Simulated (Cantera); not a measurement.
Predominance diagram of Li at 1575 K against the partial pressures of N₂ and Cl₂ (log10, bar). Standard-state values (1 bar) from the NASA 1993 polynomials, evaluated with Cantera. Candidates: Li(l), LiCl(l). Only these pure phases compete in this equilibrium. 

```
log p(Cl₂) \ log p(N₂)
        columns: -11, -10.4, -9.9, -9.3, -8.7, -8.1, -7.6, -7, -6.4, -5.9, -5.3, -4.7, -4.1, -3.6, -3, -2.4, -1.9, -1.3, -0.7, -0.1, 0.4, 1
      0  A A A A A A A A A A A A A A A A A A A A A A
   -1.7  A A A A A A A A A A A A A A A A A A A A A A
   -3.4  A A A A A A A A A A A A A A A A A A A A A A
   -5.1  A A A A A A A A A A A A A A A A A A A A A A
   -6.9  A A A A A A A A A A A A A A A A A A A A A A
   -8.6  A A A A A A A A A A A A A A A A A A A A A A
  -10.3  A A A A A A A A A A A A A A A A A A A A A A
    -12  A A A A A A A A A A A A A A A A A A A A A A
  -13.7  A A A A A A A A A A A A A A A A A A A A A A
  -15.4  A A A A A A A A A A A A A A A A A A A A A A
  -17.1  A A A A A A A A A A A A A A A A A A A A A A
  -18.9  A A A A A A A A A A A A A A A A A A A A A A
  -20.6  B B B B B B B B B B B B B B B B B B B B B B
  -22.3  B B B B B B B B B B B B B B B B B B B B B B
    -24  B B B B B B B B B B B B B B B B B B B B B B
```

A: LiCl(l); B: Li(l).
